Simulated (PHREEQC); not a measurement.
Part of a PHREEQC output (ion-association model, wateq4f.dat) (species under 1e-09 mol/kgw left out):

```
Initial solution 1.

-----------------------------Solution composition------------------------------

	Elements           Molality       Moles

	As(5)             3.900e-02   3.900e-02
	C(4)              1.900e-03   1.900e-03
	Cl                3.400e-02   3.400e-02
	Fe(3)             5.000e-03   5.000e-03
	Na                2.090e-02   2.090e-02

----------------------------Description of solution----------------------------

                                       pH  =   1.962      Charge balance
                                       pe  =   4.000
                        Activity of water  =   0.998
                 Ionic strength (mol/kgw)  =   5.518e-02
                       Mass of water (kg)  =   1.000e+00
                 Total alkalinity (eq/kg)  =  -4.710e-02
                       Total CO2 (mol/kg)  =   1.900e-03
                       Temperature (°C)  =  40.00
                  Electrical balance (eq)  =  -3.088e-12
 Percent error, 100*(Cat-|An|)/(Cat+|An|)  =  -0.00
                               Iterations  =  12
                                  Total H  = 1.111311e+02
                                  Total O  = 5.566778e+01

----------------------------Distribution of species----------------------------

                                               Log       Log       Log    mole V
   Species          Molality    Activity  Molality  Activity     Gamma  cm³/mol

   H+              1.288e-02   1.090e-02    -1.890    -1.962    -0.072      0.00
   H2O             5.551e+01   9.981e-01     1.744    -0.001     0.000     18.16
As(5)         3.900e-02
   H3AsO4          2.598e-02   2.632e-02    -1.585    -1.580     0.006     (0)
   H2AsO4-         1.301e-02   1.055e-02    -1.886    -1.977    -0.091     (0)
   HAsO4-2         1.648e-07   7.127e-08    -6.783    -7.147    -0.364     (0)
C(4)          1.900e-03
   CO2             1.900e-03   1.924e-03    -2.721    -2.716     0.006     (0)
   HCO3-           1.084e-07   8.882e-08    -6.965    -7.052    -0.087     (0)
Cl            3.400e-02
   Cl-             3.266e-02   2.618e-02    -1.486    -1.582    -0.096     (0)
   FeCl+2          1.243e-03   5.491e-04    -2.906    -3.260    -0.355     (0)
   FeCl2+          5.036e-05   4.084e-05    -4.298    -4.389    -0.091     (0)
   FeCl3           1.056e-07   1.069e-07    -6.976    -6.971     0.006     (0)
Fe(3)         5.000e-03
   Fe+3            1.981e-03   4.416e-04    -2.703    -3.355    -0.652     (0)
   FeOH+2          1.369e-03   6.051e-04    -2.864    -3.218    -0.355     (0)
   FeCl+2          1.243e-03   5.491e-04    -2.906    -3.260    -0.355     (0)
   Fe2(OH)2+4      1.562e-04   5.462e-06    -3.806    -5.263    -1.456     (0)
   FeCl2+          5.036e-05   4.084e-05    -4.298    -4.389    -0.091     (0)
   Fe(OH)2+        3.850e-05   3.153e-05    -4.415    -4.501    -0.087     (0)
   Fe3(OH)4+5      1.817e-06   9.634e-09    -5.741    -8.016    -2.276     (0)
   FeCl3           1.056e-07   1.069e-07    -6.976    -6.971     0.006     (0)
Na            2.090e-02
   Na+             2.090e-02   1.700e-02    -1.680    -1.770    -0.090     (0)

------------------------------Saturation indices-------------------------------

  Phase               SI** log IAP   log K(313 K,   1 atm)

  As2O5(cr)       -11.12     -3.16    7.96  As2O5
  CO2(g)           -1.09     -2.72   -1.62  CO2
  Fe(OH)2.7Cl.3     4.51      1.47   -3.04  Fe(OH)2.7Cl0.3
  Fe(OH)3(a)       -2.36      2.53    4.89  Fe(OH)3
  Goethite          4.04      2.53   -1.51  FeOOH
  H2(g)           -11.92    -15.14   -3.21  H2
  H2O(g)           -1.14     -0.00    1.14  H2O
  Halite           -4.97     -3.35    1.61  NaCl
  Hematite         10.15      5.06   -5.09  Fe2O3
  Maghemite        -1.32      5.06    6.39  Fe2O3
  Nahcolite        -8.40     -8.82   -0.42  NaHCO3
  Natron          -18.10    -18.86   -0.76  Na2CO3:10H2O
  O2(g)           -54.51    -57.50   -2.98  O2
  Scorodite         0.21    -20.04  -20.25  FeAsO4:2H2O
  Thermonatrite   -18.88    -18.85    0.03  Na2CO3:H2O
  Trona           -26.25    -27.67   -1.43  NaHCO3:Na2CO3:2H2O

**For a gas, SI = log10(fugacity). Fugacity = pressure * phi / 1 atm.
  For ideal gases, phi = 1.
```

Task: What share of the As does its main species hold, and what mean charge does dissolved As carry?

Result: H3AsO4 holds 67 % of the As; over all its species the charge per As is -0.33.

No solid was allowed to form. Saturation is exceeded, for instance for Hematite (slow to form), Goethite (slow to form); the values hold only as long as no solid forms. The database's scorodite may be far more soluble than the real mineral, and it has no iron arsenate complexes; the constant wasn't checked at its source. At this temperature some constants are extrapolated from 25 °C, and those without enthalpy data are left unchanged. Rows of some solids may be left out of the saturation table. The pe isn't typed and stays at its default of 4, so the indices of metals, sulfur and redox gases mean little. Solids whose constants lack an enthalpy keep their 25 °C log K in the table.
